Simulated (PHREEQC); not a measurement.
4.4 g of hydrous ferric oxide (600 m²/g; 0.2 weak and 0.005 strong sites per Fe, Dzombak-Morel constants, diffuse double layer) in 1 kg of water with 0.001 mol/kgw of an inert sodium salt and 0.007 mol MnCl2 and 0.00049 mol NaAsO2, at 25 °C; the pH is set by adding NaOH or the inert anion's acid. No oxygen is let in. CO2 from the air is kept out. Precipitation was switched off in this run.

All values are PHREEQC results (ion-association model, wateq4f.dat), not measurements.

```
pH   Mn sorbed (%)  As sorbed (%)  surface charge σ (C/m²)  surface potential ψ (mV)
---  -------------  -------------  -----------------------  ------------------------
4              0.0           99.8                    0.255                       170
4.5            0.2           99.9                    0.198                       158
5              0.9           99.9                    0.145                       143
5.5            2.7           99.9                    0.102                       126
6              5.1           99.9                    0.069                       107
6.5           13.3           99.9                    0.047                        91
7             31.4           99.9                    0.038                        82
7.5           50.1           99.9                    0.034                        79
8             63.2           99.7                    0.031                        75
8.5           70.1           99.2                    0.029                        73
9             73.0           97.0                    0.028                        72
9.5           74.5           85.2                    0.028                        71
10            76.5           48.8                    0.026                        68
```

Along this series the solution becomes supersaturated in solids that the run did not let form, among them Pyrochroite. Species that the database lacks are ignored.
